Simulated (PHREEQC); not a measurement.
1.5 g of hydrous ferric oxide (600 m²/g; 0.2 weak and 0.005 strong sites per Fe, Dzombak-Morel constants, diffuse double layer) in 1 kg of water with 0.1 mol/kgw of an inert sodium salt and 1.6e-05 mol/kgw CdCl2 and 0.00012 mol/kgw MgCl2, at 25 °C; the pH is set by adding NaOH or the inert anion's acid. O2 is buffered at 0.21 atm. No CO2 enters from the air. Precipitation was switched off in this run.

Computed with PHREEQC (ion-association model, wateq4f.dat).

```csv
pH,Cd sorbed (%),Mg sorbed (%),surface charge σ (C/m²),surface potential ψ (mV)
4,0.0,0.0,0.321,146
4.38,0.2,0.0,0.286,140
4.75,1.0,0.0,0.245,132
5.12,4.3,0.0,0.201,123
5.5,17.0,0.0,0.159,111
5.88,47.0,0.0,0.122,98
6.25,78.5,0.2,0.092,84
6.62,94.0,0.7,0.067,69
7,98.6,3.2,0.045,53
7.38,99.7,13.4,0.028,36
7.75,99.9,41.0,0.014,19
8.12,100.0,75.5,0.002,2
8.5,100.0,93.6,-0.011,-15
8.88,100.0,98.6,-0.026,-33
9.25,100.0,99.7,-0.042,-50
9.62,100.0,99.9,-0.062,-66
10,100.0,100.0,-0.088,-82
```

Species that the database lacks are ignored.
